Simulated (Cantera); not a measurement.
**Silicon oxide and oxynitride deposition: Si₂H₆ + O₃ + H₂**

Charge: 1 mol Si₂H₆, 1.1 mol O₃, 47 mol H₂.

Cantera equilibrium calculation (NASA polynomials, part measured and part estimated; ideal gas, pure solids and liquids). Candidate condensed phases: H₂O, Si, SiO₂; 18 gas species. The feed counts by its element totals alone. Each liquid is taken as pure. Mutual solubility and eutectic melting of coexisting phases are not modelled. The tables hold silica as quartz up to 1696 K and as liquid above; real silica turns to tridymite and cristobalite and melts near 1996 K. Rates play no part.

Stable condensed phases:

```
T in K \ P in Pa
              5     26    140    710   3700  19000 100000
   1698       A      B      B      B      B      B      C
   1598       B      B      B      B      B      B      C
   1498       B      B      B      B      C      C      C
   1398       B      B      B      C      C      C      C
   1298       B      B      C      C      C      C      C
   1198       C      C      C      C      C      C      C
   1098       C      C      C      C      C      C      C
    998       C      C      C      C      C      C      C
    898       C      C      C      C      C      C      C
    798       C      C      C      C      C      C      C
    698       C      C      C      C      C      C      C
    598       C      C      C      C      C      C      C
```

A: gas only; B: SiO₂; C: Si + SiO₂.
